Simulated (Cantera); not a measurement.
Source: NASA polynomial tables (part measured, part estimated), evaluated in Cantera. Values are per mole of reaction as written; species without (g) are pure solids or liquids, kept so even where they would boil at 1 bar. VN, VO: taken at fixed stoichiometry.

2 H(g) + V₂O₄ ⇌ 2 VO + 2 OH(g)

```
T (K)    ΔH° (kJ)   ΔS° (J/K)    ΔG° (kJ)     log10 K  condensed phases
-----  ----------  ----------  ----------  ----------  ----------------
598    (withheld)  (withheld)  (withheld)  (withheld)    V₂O₄(s), VO(s)
798         186.9        66.8       133.6       -8.74    V₂O₄(s), VO(s)
998         182.6        61.9       120.8       -6.32    V₂O₄(s), VO(s)
1198   (withheld)  (withheld)  (withheld)  (withheld)    V₂O₄(s), VO(s)
1398        176.1        56.4        97.2       -3.63    V₂O₄(s), VO(s)
1598   (withheld)  (withheld)  (withheld)  (withheld)    V₂O₄(s), VO(s)
1798        172.7        54.2        75.2       -2.18    V₂O₄(s), VO(s)
1998         53.8       -11.0        75.8       -1.98    V₂O₄(l), VO(s)
```

What belongs in the gaps?


- 598, ΔH° (kJ): 191.6
- 598, ΔS° (J/K): 73.6
- 598, ΔG° (kJ): 147.6
- 598, log10 K: -12.89
- 1198, ΔH° (kJ): 179.0
- 1198, ΔS° (J/K): 58.6
- 1198, ΔG° (kJ): 108.7
- 1198, log10 K: -4.74
- 1598, ΔH° (kJ): 174.0
- 1598, ΔS° (J/K): 55.0
- 1598, ΔG° (kJ): 86.1
- 1598, log10 K: -2.81
